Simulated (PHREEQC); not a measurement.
Part of a PHREEQC output (ion-association model, phreeqc.dat) (species under 1e-09 mol/kgw left out):

```
Initial solution 1.

-----------------------------Solution composition------------------------------

	Elements           Molality       Moles

	B                 2.200e-02   2.200e-02
	Cl                2.600e-01   2.600e-01
	Cu(2)             1.100e-02   1.100e-02
	F                 8.800e-02   8.800e-02
	Na                1.960e-01   1.960e-01
	S(6)              9.800e-02   9.800e-02

----------------------------Description of solution----------------------------

                                       pH  =   0.846      Charge balance
                                       pe  =   4.000
    Specific Conductance (µS/cm,  20°C)  = 65154
                        Density (g/cm³)  =   1.01623
                               Volume (L)  =   1.00976
                        Activity of water  =   0.987
                 Ionic strength (mol/kgw)  =   4.216e-01
                       Mass of water (kg)  =   1.000e+00
                 Total alkalinity (eq/kg)  =  -3.260e-01
                       Temperature (°C)  =  20.00
                  Electrical balance (eq)  =   3.639e-11
 Percent error, 100*(Cat-|An|)/(Cat+|An|)  =   0.00
                               Iterations  =   9
                                  Total H  = 1.112876e+02
                                  Total O  = 5.590579e+01

----------------------------Distribution of species----------------------------

                                               Log       Log       Log    mole V
   Species          Molality    Activity  Molality  Activity     Gamma  cm³/mol

   H+              1.849e-01   1.426e-01    -0.733    -0.846    -0.113      0.00
   H2O             5.551e+01   9.868e-01     1.744    -0.006     0.000     18.05
B             2.200e-02
   BF4-            1.907e-02   1.397e-02    -1.720    -1.855    -0.135     (0)
   H3BO3           2.288e-03   2.521e-03    -2.641    -2.598     0.042     38.83
   BF3OH-          5.851e-04   4.287e-04    -3.233    -3.368    -0.135     (0)
   BF2(OH)2-       6.120e-05   4.483e-05    -4.213    -4.348    -0.135     (0)
   BF(OH)3-        7.141e-08   5.231e-08    -7.146    -7.281    -0.135     (0)
Cl            2.600e-01
   Cl-             2.587e-01   1.717e-01    -0.587    -0.765    -0.178     18.45
   CuCl+           1.166e-03   7.747e-04    -2.933    -3.111    -0.177      2.84
   CuCl2           6.135e-05   6.761e-05    -4.212    -4.170     0.042     24.79
   CuCl3-          5.662e-08   3.763e-08    -7.247    -7.424    -0.177     (0)
Cu(2)         1.100e-02
   Cu+2            8.120e-03   2.151e-03    -2.090    -2.667    -0.577    -25.51
   CuSO4           1.650e-03   1.818e-03    -2.783    -2.740     0.042     12.42
   CuCl+           1.166e-03   7.747e-04    -2.933    -3.111    -0.177      2.84
   CuCl2           6.135e-05   6.761e-05    -4.212    -4.170     0.042     24.79
   CuF+            2.803e-06   2.054e-06    -5.552    -5.687    -0.135     (0)
   CuCl3-          5.662e-08   3.763e-08    -7.247    -7.424    -0.177     (0)
F             8.800e-02
   BF4-            1.907e-02   1.397e-02    -1.720    -1.855    -0.135     (0)
   HF              9.761e-03   1.076e-02    -2.010    -1.968     0.042     12.26
   BF3OH-          5.851e-04   4.287e-04    -3.233    -3.368    -0.135     (0)
   F-              8.480e-05   5.497e-05    -4.072    -4.260    -0.188     -0.83
   BF2(OH)2-       6.120e-05   4.483e-05    -4.213    -4.348    -0.135     (0)
   NaF             3.980e-06   4.385e-06    -5.400    -5.358     0.042      7.06
   HF2-            2.970e-06   2.176e-06    -5.527    -5.662    -0.135     22.37
   CuF+            2.803e-06   2.054e-06    -5.552    -5.687    -0.135     (0)
   BF(OH)3-        7.141e-08   5.231e-08    -7.146    -7.281    -0.135     (0)
Na            1.960e-01
   Na+             1.919e-01   1.386e-01    -0.717    -0.858    -0.141     -0.95
   NaSO4-          4.102e-03   2.885e-03    -2.387    -2.540    -0.153     19.54
   NaF             3.980e-06   4.385e-06    -5.400    -5.358     0.042      7.06
S(6)          9.800e-02
   HSO4-           7.295e-02   5.344e-02    -1.137    -1.272    -0.135     40.43
   SO4-2           1.930e-02   4.288e-03    -1.714    -2.368    -0.653     16.02
   NaSO4-          4.102e-03   2.885e-03    -2.387    -2.540    -0.153     19.54
   CuSO4           1.650e-03   1.818e-03    -2.783    -2.740     0.042     12.42

------------------------------Saturation indices-------------------------------

  Phase               SI** log IAP   log K(293 K,   1 atm)

  H2(g)            -9.73    -12.82   -3.09  H2
  H2O(g)           -1.64     -0.01    1.63  H2O
  Halite           -3.19     -1.62    1.57  NaCl
  O2(g)           -65.54    -68.39   -2.85  O2

**For a gas, SI = log10(fugacity). Fugacity = pressure * phi / 1 atm.
  For ideal gases, phi = 1.
```

**Question.** What share of the Cu does its main species hold, and what mean charge does dissolved Cu carry?

**Answer.** Cu+2 holds 74 % of the Cu; over all its species the charge per Cu is 1.58.

No solid was allowed to form. Real BF4- forms and hydrolyses slowly; the run takes it at equilibrium. Rows of some solids may be left out of the saturation table. The pe isn't typed and stays at its default of 4, so the indices of metals, sulfur and redox gases mean little. The printed conductance leaves out ions that have no diffusion coefficient in the database.
